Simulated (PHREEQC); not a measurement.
Solution (60 °C): 0.0025 mol/kgw NaAsO2, 0.0065 mol/kgw NH3 and 0.00097 mol/kgw NaCl. Closed to the air; pH follows from the charge balance.

Equilibrium calculation in PHREEQC: ion-association model, wateq4f.dat.

```tsv
quantity	before	after
pH	9.68	9.52
NH4+ (mol/kgw)	0.000274	0.000188
H3AsO3 (mol/kgw)	0.000199	0.000139
SI of Arsenolite (As2O3)	-6.58	-6.89
SI of Halite (NaCl)	-7.19	-7.77
```

**Question.** What was changed between the two runs?
A. NH3 replaced by NH4HS at the same molality
B. temperature from 60 to 15 °C
C. diluted 2-fold with water
D. diluted 10-fold with water
E. NH3 replaced by (NH4)2SiF6 at the same molality

**Answer.** C, diluted 2-fold with water

This is a speciation only: nothing precipitates in the calculation. Away from 25 °C the constants follow the database's enthalpies or fits; those with neither stay at their 25 °C values.
